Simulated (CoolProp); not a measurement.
CHF3 (R23) at 470 K and 0.172 MPa flows at 0.45 m/s in a round tube of 4.6 mm bore and 15 µm roughness, fully developed (64/Re and Nu = 3.66 if laminar; Colebrook and Gnielinski if turbulent). Each further row changes one setting.

Values from CoolProp's reference Helmholtz-energy equation of state, Penoncello 2003.

```csv
case,Reynolds number,Darcy friction factor,pressure drop (Pa/m),heat-transfer coefficient (W/(m² K)),mass flow (kg/h)
as stated,…,0.225,…,18.2,…
velocity 0.9 m/s,570,0.112,…,18.2,…
diameter 9.2 mm,570,0.112,…,…,…
```

Task: What belongs in the gaps?

Result: 
- as stated, Reynolds number: 285
- as stated, pressure drop (Pa/m): 15.3
- as stated, mass flow (kg/h): 0.0832
- velocity 0.9 m/s, pressure drop (Pa/m): 30.5
- velocity 0.9 m/s, mass flow (kg/h): 0.166
- diameter 9.2 mm, pressure drop (Pa/m): 3.82
- diameter 9.2 mm, heat-transfer coefficient (W/(m² K)): 9.11
- diameter 9.2 mm, mass flow (kg/h): 0.333

Viscosity comes from a separate model (Shan 2000). Thermal conductivity comes from a separate model (Shan 2000).
